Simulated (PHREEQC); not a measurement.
Predominance of Fe at 10 °C: total Fe 2e-05 mol/kgw, in an inert sodium salt; pH is set by adding NaOH or an inert acid, and the ionic strength runs from 0.010 to 0.14 mol/kgw over the map. No CO2 enters from the air. The second axis is log10 of total F in mol/kgw; Fe is present as Fe(3), under 0.21 atm of O2. The run lets Goethite precipitate or redissolve, and no other solid.  Each point names the form that holds most of the Fe.

The numbers come from PHREEQC with the ion-association model, wateq4f.dat.

```
log total F | pH from 1 to 9 in steps of 0.67
  -2.6 | C  D  D  E  A  A  A  A  A  A  A  A  A
 -3.02 | C  C  D  A  A  A  A  A  A  A  A  A  A
 -3.43 | C  C  A  A  A  A  A  A  A  A  A  A  A
 -3.85 | B  C  A  A  A  A  A  A  A  A  A  A  A
 -4.27 | B  C  A  A  A  A  A  A  A  A  A  A  A
 -4.68 | B  B  A  A  A  A  A  A  A  A  A  A  A
  -5.1 | B  B  A  A  A  A  A  A  A  A  A  A  A
 -5.52 | B  B  A  A  A  A  A  A  A  A  A  A  A
 -5.93 | B  B  A  A  A  A  A  A  A  A  A  A  A
 -6.35 | B  B  A  A  A  A  A  A  A  A  A  A  A
 -6.77 | B  B  A  A  A  A  A  A  A  A  A  A  A
 -7.18 | B  B  A  A  A  A  A  A  A  A  A  A  A
  -7.6 | B  B  A  A  A  A  A  A  A  A  A  A  A
```

Key: A = Goethite (solid), B = Fe+3, C = FeF+2, D = FeF2+, E = FeF3 (aq).

Phases and species missing from the database can't appear, and slow reactions may keep a real system off this map. Constants without temperature data keep their 25 °C values here. Fluoro complexes past AlF4- and FeF3 are missing from the database.
